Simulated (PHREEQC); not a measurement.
## Brine (model solution)

Consider water at 25 °C with 0.82 mol/kgw Na2SO4 and 2.3 mol/kgw MgSO4. Closed to the air; pH follows from the charge balance.

Computed with PHREEQC (Pitzer model, pitzer.dat).

Problem. Give the saturation index SI = log(IAP/K) of Kieserite (MgSO4:H2O), Hexahydrite (MgSO4:6H2O), Brucite (Mg(OH)2), Mirabilite (Na2SO4:10H2O), Thenardite (Na2SO4), Epsomite (MgSO4:7H2O), before anything precipitates. Which could form?

Solution. Kieserite -1.48; Hexahydrite -0.42; Brucite -5.22; Mirabilite -0.53; Thenardite -0.99; Epsomite -0.19. All of them are undersaturated.

A positive SI says that a solid can form, not how fast.
